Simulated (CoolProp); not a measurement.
A single-stage vapour-compression cycle with the fluid: evaporating at 314.15 K (dew point), condensing at 338.15 K (bubble point), superheat 10 K, subcooling 0 K, compressor efficiency 0.6, no pressure losses. The same conditions are run with several fluids, on thermodynamics alone (safety and materials aside).

Model: reference Helmholtz-energy equation of state of each fluid (diethyl ether: Thol 2014; cyclopropane: Polt 1992; R407C: Lemmon 2003; acetone: Lemmon 2006; R152A: Outcalt 1996; R134a: Tillner-Roth 1994), in CoolProp. The equations of Platzer and Polt are older, rougher fits. Blends and air are pseudo-pure fits.

Problem. Rank diethyl ether, cyclopropane, R407C, acetone, R152A, R134a by cooling COP, highest first.

Solution. acetone (7.33), diethyl ether (7.17), cyclopropane (6.75), R152A (6.64), R134a (6.38), R407C (4.89)

| fluid | pressure ratio | discharge temperature (K) | refrigerating effect (kJ/kg) | volumetric capacity (kJ/m³) |
|---|---|---|---|---|
| diethyl ether | 2.11 | 351.4 | 312 | 1140 |
| cyclopropane | 1.72 | 362.8 | 335 | 6720 |
| R407C | 1.95 | 366.8 | 132 | 8560 |
| acetone | 2.32 | 371.1 | 479 | 627 |
| R152A | 1.80 | 362.2 | 225 | 6150 |
| R134a | 1.81 | 356.6 | 135 | 6510 |
